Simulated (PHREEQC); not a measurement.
## Metal-bearing waste water

Dissolve 0.024 mol Al2(SO4)3, 0.0027 mol CaCl2, 0.0064 mol HCl and 0.23 mol NaCl per kg of water at 35 °C. Closed to the air; pH follows from the charge balance.

Computed with PHREEQC (ion-association model, wateq4f.dat).

Task: Give the saturation index SI = log(IAP/K) of Al(OH)3(a) (Al(OH)3), Mirabilite (Na2SO4:10H2O), Boehmite (AlOOH), before anything precipitates. Which could form?

Result: Al(OH)3(a) -5.51; Mirabilite -3.27; Boehmite -3.25. All of them are undersaturated. (pH 2.53.)
